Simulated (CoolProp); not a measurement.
A single-stage vapour-compression cycle with R1123: evaporating at 208.15 K (dew point), condensing at 246.15 K (bubble point), superheat 2 K, subcooling 5 K, compressor efficiency 0.8, no pressure losses. Each further row changes one setting.

The numbers come from the reference Helmholtz-energy equation of state, Akasaka 2020 in CoolProp.

```csv
case,cooling COP,pressure ratio,discharge temperature (K),refrigerating effect (kJ/kg),volumetric capacity (kJ/m³)
as stated,3.84,5.40,280.9,186,750
evaporating temperature 213.15 K,…,4.15,275.3,…,973
condensing temperature 241.15 K,…,4.47,272.7,193,777
subcooling 10 K,…,5.40,280.9,193,777
superheat 12 K,…,5.40,…,193,…
compressor efficiency 0.7,3.36,5.40,288.8,186,750
```

What belongs in the gaps?


- evaporating temperature 213.15 K, cooling COP: 4.63
- evaporating temperature 213.15 K, refrigerating effect (kJ/kg): 189
- condensing temperature 241.15 K, cooling COP: 4.52
- subcooling 10 K, cooling COP: 3.98
- superheat 12 K, cooling COP: 3.79
- superheat 12 K, discharge temperature (K): 291.7
- superheat 12 K, volumetric capacity (kJ/m³): 740
